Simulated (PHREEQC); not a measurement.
Part of a PHREEQC output (ion-association model, wateq4f.dat) (species under 1e-09 mol/kgw left out):

```
Initial solution 1.

-----------------------------Solution composition------------------------------

	Elements           Molality       Moles

	C(4)              4.200e-04   4.200e-04
	K                 8.400e-04   8.400e-04
	N(-3)             2.300e-03   2.300e-03

----------------------------Description of solution----------------------------

                                       pH  =  10.605      Charge balance
                                       pe  =   4.000
                        Activity of water  =   1.000
                 Ionic strength (mol/kgw)  =   1.256e-03
                       Mass of water (kg)  =   1.000e+00
                 Total alkalinity (eq/kg)  =   3.140e-03
                       Total CO2 (mol/kg)  =   4.200e-04
                       Temperature (°C)  =  20.00
                  Electrical balance (eq)  =  -1.518e-18
 Percent error, 100*(Cat-|An|)/(Cat+|An|)  =  -0.00
                               Iterations  =   9
                                  Total H  = 1.110199e+02
                                  Total O  = 5.550776e+01

----------------------------Distribution of species----------------------------

                                               Log       Log       Log    mole V
   Species          Molality    Activity  Molality  Activity     Gamma  cm³/mol

   OH-             2.846e-04   2.736e-04    -3.546    -3.563    -0.017     (0)
   H2O             5.551e+01   9.999e-01     1.744    -0.000     0.000     18.05
C(4)          4.200e-04
   CO3-2           2.755e-04   2.359e-04    -3.560    -3.627    -0.067     (0)
   HCO3-           1.445e-04   1.390e-04    -3.840    -3.857    -0.017     (0)
   CO2             8.307e-09   8.309e-09    -8.081    -8.080     0.000     (0)
K             8.400e-04
   K+              8.400e-04   8.074e-04    -3.076    -3.093    -0.017     (0)
N(-3)         2.300e-03
   NH3             2.160e-03   2.160e-03    -2.666    -2.666     0.000     (0)
   NH4+            1.401e-04   1.347e-04    -3.853    -3.871    -0.017     (0)

------------------------------Saturation indices-------------------------------

  Phase               SI** log IAP   log K(293 K,   1 atm)

  CO2(g)           -6.67     -8.08   -1.41  CO2
  H2(g)           -29.21    -32.34   -3.13  H2
  H2O(g)           -1.64     -0.00    1.64  H2O
  NH3(g)           -4.54     -2.67    1.87  NH3
  O2(g)           -26.49    -29.34   -2.85  O2

**For a gas, SI = log10(fugacity). Fugacity = pressure * phi / 1 atm.
  For ideal gases, phi = 1.
```

Task: What share of the C does its main species hold, and what mean charge does dissolved C carry?

Result: CO3-2 holds 66 % of the C; over all its species the charge per C is -1.66.

This is a speciation only: nothing precipitates in the calculation. Rows of some solids may be left out of the saturation table. The pe isn't typed and stays at its default of 4, so the indices of metals, sulfur and redox gases mean little.
